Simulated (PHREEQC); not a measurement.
Predominance of Zn at 25 °C: total Zn 2e-06 mol/kgw, in an inert sodium salt; pH is set by adding NaOH or an inert acid, and the ionic strength runs from 0.10 to 0.52 mol/kgw over the map. No CO2 enters from the air. The second axis is log10 of total P in mol/kgw; Zn is present as Zn, under 0.21 atm of O2. Only these solids could form: Zincite(c), Zn3(PO4)2:4w.  Each point names the form that holds most of the Zn.

Equilibrium calculation in PHREEQC: ion-association model, wateq4f.dat.

```
log total P | pH from 2 to 12 in steps of 0.83
  -1.2 | 1 1 1 1 1 1 1 1 4 2 2 2 3
 -1.62 | 1 1 1 1 1 1 1 1 4 2 2 2 3
 -2.03 | 1 1 1 1 1 1 1 1 1 2 2 2 3
 -2.45 | 1 1 1 1 1 1 1 1 2 2 2 2 3
 -2.87 | 1 1 1 1 1 1 1 1 2 2 2 2 3
 -3.28 | 1 1 1 1 1 1 1 1 2 2 2 2 3
  -3.7 | 1 1 1 1 1 1 1 1 2 2 2 2 3
 -4.12 | 1 1 1 1 1 1 1 1 2 2 2 2 3
 -4.53 | 1 1 1 1 1 1 1 1 2 2 2 2 3
 -4.95 | 1 1 1 1 1 1 1 1 2 2 2 2 3
 -5.37 | 1 1 1 1 1 1 1 1 2 2 2 2 3
 -5.78 | 1 1 1 1 1 1 1 1 2 2 2 2 3
  -6.2 | 1 1 1 1 1 1 1 1 2 2 2 2 3
```

Key: 1 = Zn+2, 2 = Zn(OH)2 (aq), 3 = Zn(OH)3-, 4 = Zn3(PO4)2:4w (solid).

Phases and species missing from the database can't appear, and slow reactions may keep a real system off this map. H3PO4, which wateq4f.dat lacks, is added to it with the constant of phreeqc.dat. The database has no phosphate complexes of Zn.
